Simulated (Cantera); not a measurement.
Input (Python, Cantera) and output of one run.

```python
import numpy as np
import cantera as ct

gas_names = [...]  # 93 gases of nasa_gas.yaml made of C, H, N, Ti
cond_names = """
    C(gr) C6H6(L) C7H8(L) C8H18(L),n-octa Ti(a) Ti(b) Ti(L) TiC(s) TiC(L) TiN(s) TiN(L)
""".split()


# ... load() reads the species with a 1 bar reference pressure and builds the phases ...
atoms = {
    'Ti(NMe2)4': {'Ti': 1, 'C': 8, 'H': 24, 'N': 4},
    'N2': {'N': 2},
}
top_T = {'C(gr)': 4500}  # K; cautious upper limits of use, not melting points


# ... equilibrate(T, P, feed) seeds the gas with the atoms and calls Mixture.equilibrate('TP', solver="vcs", rtol=1e-11, max_steps=5000) ...
results = []
P = 5900  # Pa
for T in [1000, 1075, 1150, 1225, 1300, 1375, 1450, 1525, 1600, 1675, 1750, 1825, 1900, 1975]:
    for m in [0.28, 0.49, 0.86, 1.5, 2.7, 4.8, 8.5, 15, 27, 47]:
        feed = {'Ti(NMe2)4': 1, 'N2': m}  # mol
        mix = equilibrate(T, P, feed)
        results.append((T, P, feed, dict(zip(mix.species_names, mix.species_moles))))

for T, P, feed, n in results:
    print(f"{T:7g} {feed['N2']:10.4g}  " + (" + ".join(c for c in cond_names if n.get(c, 0) > 1e-12) or "gas only"))
```

Output:

```
   1000       0.28  C(gr) + TiN(s)
   1000       0.49  C(gr) + TiN(s)
   1000       0.86  C(gr) + TiN(s)
   1000        1.5  C(gr) + TiN(s)
   1000        2.7  C(gr) + TiN(s)
   1000        4.8  C(gr) + TiN(s)
   1000        8.5  C(gr) + TiN(s)
   1000         15  C(gr) + TiN(s)
   1000         27  C(gr) + TiN(s)
   1000         47  C(gr) + TiN(s)
   1075       0.28  C(gr) + TiN(s)
   1075       0.49  C(gr) + TiN(s)
   1075       0.86  C(gr) + TiN(s)
   1075        1.5  C(gr) + TiN(s)
   1075        2.7  C(gr) + TiN(s)
   1075        4.8  C(gr) + TiN(s)
   1075        8.5  C(gr) + TiN(s)
   1075         15  C(gr) + TiN(s)
   1075         27  C(gr) + TiN(s)
   1075         47  C(gr) + TiN(s)
   1150       0.28  C(gr) + TiN(s)
   1150       0.49  C(gr) + TiN(s)
   1150       0.86  C(gr) + TiN(s)
   1150        1.5  C(gr) + TiN(s)
   1150        2.7  C(gr) + TiN(s)
   1150        4.8  C(gr) + TiN(s)
   1150        8.5  C(gr) + TiN(s)
   1150         15  C(gr) + TiN(s)
   1150         27  C(gr) + TiN(s)
   1150         47  C(gr) + TiN(s)
   1225       0.28  C(gr) + TiN(s)
   1225       0.49  C(gr) + TiN(s)
   1225       0.86  C(gr) + TiN(s)
   1225        1.5  C(gr) + TiN(s)
   1225        2.7  C(gr) + TiN(s)
   1225        4.8  C(gr) + TiN(s)
   1225        8.5  C(gr) + TiN(s)
   1225         15  C(gr) + TiN(s)
   1225         27  C(gr) + TiN(s)
   1225         47  C(gr) + TiN(s)
   1300       0.28  C(gr) + TiN(s)
   1300       0.49  C(gr) + TiN(s)
   1300       0.86  C(gr) + TiN(s)
   1300        1.5  C(gr) + TiN(s)
   1300        2.7  C(gr) + TiN(s)
   1300        4.8  C(gr) + TiN(s)
   1300        8.5  C(gr) + TiN(s)
   1300         15  C(gr) + TiN(s)
   1300         27  C(gr) + TiN(s)
   1300         47  C(gr) + TiN(s)
   1375       0.28  C(gr) + TiN(s)
   1375       0.49  C(gr) + TiN(s)
   1375       0.86  C(gr) + TiN(s)
   1375        1.5  C(gr) + TiN(s)
   1375        2.7  C(gr) + TiN(s)
   1375        4.8  C(gr) + TiN(s)
   1375        8.5  C(gr) + TiN(s)
   1375         15  C(gr) + TiN(s)
   1375         27  C(gr) + TiN(s)
   1375         47  C(gr) + TiN(s)
   1450       0.28  C(gr) + TiN(s)
   1450       0.49  C(gr) + TiN(s)
   1450       0.86  C(gr) + TiN(s)
   1450        1.5  C(gr) + TiN(s)
   1450        2.7  C(gr) + TiN(s)
   1450        4.8  C(gr) + TiN(s)
   1450        8.5  C(gr) + TiN(s)
   1450         15  C(gr) + TiN(s)
   1450         27  C(gr) + TiN(s)
   1450         47  C(gr) + TiN(s)
   1525       0.28  C(gr) + TiC(s)
   1525       0.49  C(gr) + TiC(s)
   1525       0.86  C(gr) + TiC(s)
   1525        1.5  C(gr) + TiC(s) + TiN(s)
   1525        2.7  C(gr) + TiN(s)
   1525        4.8  C(gr) + TiN(s)
   1525        8.5  C(gr) + TiN(s)
   1525         15  C(gr) + TiN(s)
   1525         27  C(gr) + TiN(s)
   1525         47  C(gr) + TiN(s)
   1600       0.28  C(gr) + TiC(s)
   1600       0.49  C(gr) + TiC(s)
   1600       0.86  C(gr) + TiC(s)
   1600        1.5  C(gr) + TiC(s)
   1600        2.7  C(gr) + TiC(s)
   1600        4.8  C(gr) + TiC(s)
   1600        8.5  C(gr) + TiC(s)
   1600         15  C(gr) + TiC(s)
   1600         27  C(gr) + TiN(s)
   1600         47  C(gr) + TiN(s)
   1675       0.28  C(gr) + TiC(s)
   1675       0.49  C(gr) + TiC(s)
   1675       0.86  C(gr) + TiC(s)
   1675        1.5  C(gr) + TiC(s)
   1675        2.7  C(gr) + TiC(s)
   1675        4.8  C(gr) + TiC(s)
   1675        8.5  C(gr) + TiC(s)
   1675         15  C(gr) + TiC(s)
   1675         27  C(gr) + TiC(s)
   1675         47  C(gr) + TiC(s)
   1750       0.28  C(gr) + TiC(s)
   1750       0.49  C(gr) + TiC(s)
   1750       0.86  C(gr) + TiC(s)
   1750        1.5  C(gr) + TiC(s)
   1750        2.7  C(gr) + TiC(s)
   1750        4.8  C(gr) + TiC(s)
   1750        8.5  C(gr) + TiC(s)
   1750         15  C(gr) + TiC(s)
   1750         27  C(gr) + TiC(s)
   1750         47  C(gr) + TiC(s)
   1825       0.28  C(gr) + TiC(s)
   1825       0.49  C(gr) + TiC(s)
   1825       0.86  C(gr) + TiC(s)
   1825        1.5  C(gr) + TiC(s)
   1825        2.7  C(gr) + TiC(s)
   1825        4.8  C(gr) + TiC(s)
   1825        8.5  C(gr) + TiC(s)
   1825         15  C(gr) + TiC(s)
   1825         27  C(gr) + TiC(s)
   1825         47  C(gr) + TiC(s)
   1900       0.28  C(gr) + TiC(s)
   1900       0.49  C(gr) + TiC(s)
   1900       0.86  C(gr) + TiC(s)
   1900        1.5  C(gr) + TiC(s)
   1900        2.7  C(gr) + TiC(s)
   1900        4.8  C(gr) + TiC(s)
   1900        8.5  C(gr) + TiC(s)
   1900         15  C(gr) + TiC(s)
   1900         27  C(gr) + TiC(s)
   1900         47  C(gr) + TiC(s)
   1975       0.28  C(gr) + TiC(s)
   1975       0.49  C(gr) + TiC(s)
   1975       0.86  C(gr) + TiC(s)
   1975        1.5  C(gr) + TiC(s)
   1975        2.7  C(gr) + TiC(s)
   1975        4.8  C(gr) + TiC(s)
   1975        8.5  C(gr) + TiC(s)
   1975         15  C(gr) + TiC(s)
   1975         27  C(gr) + TiC(s)
   1975         47  C(gr) + TiC(s)
```

Method: chemical equilibrium by Gibbs-energy minimisation in Cantera with the NASA 1993 tables (ideal gas, pure condensed phases). The feed counts by its element totals alone. Mutual solubility and eutectic melting of coexisting phases are not modelled. TiN, TiC: taken at fixed stoichiometry. Condensed phases not in the tables: solid solutions among these carbides, nitrides and lower oxides.
